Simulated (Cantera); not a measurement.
An isothermal, constant-pressure homogeneous reactor starts with CH2O : O2 : N2 = 0.0086 : 0.023 : 0.17 (molar parts), equivalence ratio 0.37, at 1150 K and 14.0 bar.

Computed with Cantera and GRI-Mech 3.0 (53 species, 325 reactions). The pressure lies above the range GRI-Mech 3.0 was tuned for (to about 10 atm). The temperature is held fixed by assumption; the heat of reaction is taken as removed at once.

One state of this run: x CH2O = 1.13e-10; x O2 = 0.0854; x O = 7.96e-7; x C2H6 = <1e-12; x H2O2 = 1.04e-5; x CO = 0.0297. x: mole fraction; the columns are a selection and need not sum to one.

Question: Which value of t (s) does it belong to?
A) 0.00144
B) 0.111
C) 0.00297
D) 0.228

Answer: C, 0.00297
